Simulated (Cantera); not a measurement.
Premixed flame

A freely propagating, adiabatic, planar premixed flame of C2H4 : O2 : N2 = 1 : 3.66 : 13.8 (molar parts), equivalence ratio 0.82, unburnt at 700 K and 0.987 atm; multicomponent+Soret transport, grid criteria slope 0.08 and curve 0.16, no radiation.

Detailed kinetics in Cantera: GRI-Mech 3.0 (53 species, 325 reactions). GRI-Mech 3.0 was tuned for natural gas; its chemistry of ethylene as a main component is partial and can be far from experiment. Burning velocities carry a grid error of a few per cent, more on coarse grids.

```json
[
 {"z (mm)": "-0.760", "T (K)": "700", "u (m/s)": "3.03", "x C2H4": "0.0542", "x O2": "0.198", "x NO": "<1e-8", "x H": "<1e-8", "x HCN": "<1e-8", "x CH2CO": "<1e-8"},
 {"z (mm)": "-0.507", "T (K)": "700", "u (m/s)": "3.03", "x C2H4": "0.0541", "x O2": "0.198", "x NO": "<1e-8", "x H": "<1e-8", "x HCN": "<1e-8", "x CH2CO": "2.68e-8"},
 {"z (mm)": "-0.380", "T (K)": "701", "u (m/s)": "3.04", "x C2H4": "0.0541", "x O2": "0.198", "x NO": "<1e-8", "x H": "<1e-8", "x HCN": "<1e-8", "x CH2CO": "2.08e-7"},
 {"z (mm)": "-0.253", "T (K)": "709", "u (m/s)": "3.08", "x C2H4": "0.0539", "x O2": "0.197", "x NO": "<1e-8", "x H": "2.02e-7", "x HCN": "<1e-8", "x CH2CO": "4.08e-6"},
 {"z (mm)": "-0.127", "T (K)": "872", "u (m/s)": "3.82", "x C2H4": "0.0480", "x O2": "0.183", "x NO": "1.03e-7", "x H": "7.86e-5", "x HCN": "3.89e-8", "x CH2CO": "0.000332"},
 {"z (mm)": "-0.0634", "T (K)": "1223", "u (m/s)": "5.44", "x C2H4": "0.0308", "x O2": "0.151", "x NO": "5.58e-7", "x H": "0.000948", "x HCN": "2.39e-7", "x CH2CO": "0.00197"},
 {"z (mm)": "0", "T (K)": "1619", "u (m/s)": "7.33", "x C2H4": "0.00884", "x O2": "0.108", "x NO": "2.00e-6", "x H": "0.00356", "x HCN": "9.12e-7", "x CH2CO": "0.00269"},
 {"z (mm)": "0.0634", "T (K)": "1828", "u (m/s)": "8.35", "x C2H4": "0.000795", "x O2": "0.0796", "x NO": "4.68e-6", "x H": "0.00664", "x HCN": "1.40e-6", "x CH2CO": "0.000871"},
 {"z (mm)": "0.127", "T (K)": "1888", "u (m/s)": "8.62", "x C2H4": "2.75e-5", "x O2": "0.0667", "x NO": "7.32e-6", "x H": "0.00881", "x HCN": "8.08e-7", "x CH2CO": "0.000109"},
 {"z (mm)": "0.253", "T (K)": "1938", "u (m/s)": "8.80", "x C2H4": "2.32e-8", "x O2": "0.0575", "x NO": "1.13e-5", "x H": "0.0107", "x HCN": "1.17e-7", "x CH2CO": "8.24e-7"},
 {"z (mm)": "0.507", "T (K)": "2007", "u (m/s)": "9.05", "x C2H4": "<1e-8", "x O2": "0.0517", "x NO": "1.85e-5", "x H": "0.0108", "x HCN": "<1e-8", "x CH2CO": "<1e-8"},
 {"z (mm)": "1.01", "T (K)": "2095", "u (m/s)": "9.38", "x C2H4": "<1e-8", "x O2": "0.0485", "x NO": "3.24e-5", "x H": "0.00830", "x HCN": "<1e-8", "x CH2CO": "<1e-8"},
 {"z (mm)": "2.03", "T (K)": "2193", "u (m/s)": "9.75", "x C2H4": "<1e-8", "x O2": "0.0461", "x NO": "5.94e-5", "x H": "0.00520", "x HCN": "<1e-8", "x CH2CO": "<1e-8"}
]
```
x: mole fraction of selected species; z is measured from the peak of heat release.

```yaml
laminar_burning_velocity: 303 cm/s
thermal_thickness: 0.253 mm
peak x(H): 0.0111
peak x(HCN): 1.41e-6
peak x(CH2CO): 0.00291
grid_points: 163
```
